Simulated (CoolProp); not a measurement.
Values from CoolProp's reference Helmholtz-energy equation of state, Akasaka 2012.

### Question
For CF3OCH3 (HFE-143m), give the phase and the cv (kJ/(kg K)) at 308.6 K and 11.3 kPa; 246.6 K and 21.5 kPa; 273.7 K and 45.3 kPa.

### Answer
- 308.6 K and 11.3 kPa: gas; cv 0.850
- 246.6 K and 21.5 kPa: gas; cv 0.736
- 273.7 K and 45.3 kPa: gas; cv 0.791
